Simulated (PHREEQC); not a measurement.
Predominance of As at 25 °C: total As 7e-06 mol/kgw, in an inert sodium salt; pH is set by adding NaOH or an inert acid, and the ionic strength runs from 0.0010 to 0.14 mol/kgw over the map. No CO2 enters from the air. The second axis is pe, inside the stability field of water, with full redox equilibrium. Only these solids could form: Arsenolite, As_native.  Each point names the form that holds most of the As.

Model: ion-association model, wateq4f.dat, run in PHREEQC.

Question: At pe = 6.5, how does the predominant form change with pH (grid from 1 to 13, step 1)?

Answer: H3AsO3 (aq) at pH 1 to 2; H2AsO4- at pH 3 to 7; HAsO4-2 at pH 8 to 11; AsO4-3 at pH 12 to 13.

Question: At pe = -8.5, how does the predominant form change with pH (grid from 9 to 13, step 1)?

Answer: As_native (solid) at pH 9 to 10; H2AsO3- at pH 11; AsO4-3 at pH 12 to 13.

Phases and species missing from the database can't appear, and slow reactions may keep a real system off this map.
